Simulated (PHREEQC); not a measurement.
Part of a PHREEQC output (ion-association model, phreeqc.dat) (species under 1e-09 mol/kgw left out):

```
Initial solution 1.

-----------------------------Solution composition------------------------------

	Elements           Molality       Moles

	Cl                7.000e-03   7.000e-03
	N(5)              7.800e-03   7.800e-03
	Pb                3.900e-03   3.900e-03
	Zn                3.500e-03   3.500e-03

----------------------------Description of solution----------------------------

                                       pH  =   5.180      Charge balance
                                       pe  =   4.000
    Specific Conductance (µS/cm,  25°C)  = 1625
                        Density (g/cm³)  =   0.99860
                               Volume (L)  =   1.00318
                        Activity of water  =   1.000
                 Ionic strength (mol/kgw)  =   2.076e-02
                       Mass of water (kg)  =   1.000e+00
                 Total alkalinity (eq/kg)  =   5.792e-15
                       Temperature (°C)  =  25.00
                  Electrical balance (eq)  =   7.845e-14
 Percent error, 100*(Cat-|An|)/(Cat+|An|)  =   0.00
                               Iterations  =   7
                                  Total H  = 1.110124e+02
                                  Total O  = 5.552962e+01

----------------------------Distribution of species----------------------------

                                               Log       Log       Log    mole V
   Species          Molality    Activity  Molality  Activity     Gamma  cm³/mol

   H+              7.442e-06   6.609e-06    -5.128    -5.180    -0.052      0.00
   OH-             1.770e-09   1.531e-09    -8.752    -8.815    -0.063     -3.98
   H2O             5.551e+01   9.996e-01     1.744    -0.000     0.000     18.07
Cl            7.000e-03
   Cl-             6.486e-03   5.618e-03    -2.188    -2.250    -0.062     18.18
   PbCl+           4.714e-04   4.095e-04    -3.327    -3.388    -0.061      8.03
   ZnCl+           3.494e-05   3.031e-05    -4.457    -4.518    -0.062    -13.89
   PbCl2           3.629e-06   3.647e-06    -5.440    -5.438     0.002     34.97
   ZnCl2           1.775e-07   1.783e-07    -6.751    -6.749     0.002    102.03
   ZnOHCl          5.613e-08   5.640e-08    -7.251    -7.249     0.002     (0)
   PbCl3-          1.873e-08   1.628e-08    -7.727    -7.788    -0.061     66.06
   ZnCl3-          1.296e-09   1.124e-09    -8.887    -8.949    -0.062     16.93
N(5)          7.800e-03
   NO3-            7.596e-03   6.550e-03    -2.119    -2.184    -0.064     29.60
   PbNO3+          2.042e-04   1.774e-04    -3.690    -3.751    -0.061     (0)
Pb            3.900e-03
   Pb+2            3.213e-03   1.831e-03    -2.493    -2.737    -0.244    -15.21
   PbCl+           4.714e-04   4.095e-04    -3.327    -3.388    -0.061      8.03
   PbNO3+          2.042e-04   1.774e-04    -3.690    -3.751    -0.061     (0)
   PbOH+           6.215e-06   5.400e-06    -5.207    -5.268    -0.061     (0)
   PbCl2           3.629e-06   3.647e-06    -5.440    -5.438     0.002     34.97
   Pb2OH+3         7.845e-07   2.213e-07    -6.105    -6.655    -0.550     (0)
   PbCl3-          1.873e-08   1.628e-08    -7.727    -7.788    -0.061     66.06
Zn            3.500e-03
   Zn+2            3.464e-03   2.004e-03    -2.460    -2.698    -0.238    -25.03
   ZnCl+           3.494e-05   3.031e-05    -4.457    -4.518    -0.062    -13.89
   ZnOH+           3.825e-07   3.324e-07    -6.417    -6.478    -0.061     (0)
   ZnCl2           1.775e-07   1.783e-07    -6.751    -6.749     0.002    102.03
   ZnOHCl          5.613e-08   5.640e-08    -7.251    -7.249     0.002     (0)
   ZnCl3-          1.296e-09   1.124e-09    -8.887    -8.949    -0.062     16.93

------------------------------Saturation indices-------------------------------

  Phase               SI** log IAP   log K(298 K,   1 atm)

  H2(g)           -18.41    -21.51   -3.10  H2
  H2O(g)           -1.50     -0.00    1.50  H2O
  O2(g)           -46.47    -49.36   -2.89  O2
  Pb(OH)2          -0.53      7.62    8.15  Pb(OH)2
  Zn(OH)2(e)       -3.84      7.66   11.50  Zn(OH)2

**For a gas, SI = log10(fugacity). Fugacity = pressure * phi / 1 atm.
  For ideal gases, phi = 1.
```

**Question.** What share of the Cl does its main species hold, and what mean charge does dissolved Cl carry?

**Answer.** Cl- holds 93 % of the Cl; over all its species the charge per Cl is -0.85.

No solid was allowed to form. Species that the database lacks are ignored. Rows of some solids may be left out of the saturation table. The pe isn't typed and stays at its default of 4, so the indices of metals, sulfur and redox gases mean little. The printed conductance leaves out ions that have no diffusion coefficient in the database.
